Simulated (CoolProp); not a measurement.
The fluid at 368.81 K and 0.111 MPa expands adiabatically to 0.012 MPa with isentropic efficiency 0.9. The same conditions are run with several fluids, on thermodynamics alone (safety and materials aside).

Model: reference Helmholtz-energy equation of state of each fluid (benzene: Thol 2012; CH3F (R41): Lemmon 2006; R124: de Vries 1995; R13: Platzer 1990; isopentane: Lemmon 2006), in CoolProp. The equations of Platzer and Polt are older, rougher fits.

### Question
Rank benzene, CH3F (R41), R124, R13, isopentane by work (kJ/kg), highest first.

### Answer
CH3F (R41) (143), isopentane (78.6), benzene (70.1), R13 (51.6), R124 (41.0)

```json
[
 {"fluid": "benzene", "final temperature (K)": "307.8", "final density (kg/m³)": "0.369"},
 {"fluid": "CH3F (R41)", "final temperature (K)": "240.1", "final density (kg/m³)": "0.205"},
 {"fluid": "R124", "final temperature (K)": "315.5", "final density (kg/m³)": "0.626"},
 {"fluid": "R13", "final temperature (K)": "291.8", "final density (kg/m³)": "0.517"},
 {"fluid": "isopentane", "final temperature (K)": "325.4", "final density (kg/m³)": "0.321"}
]
```
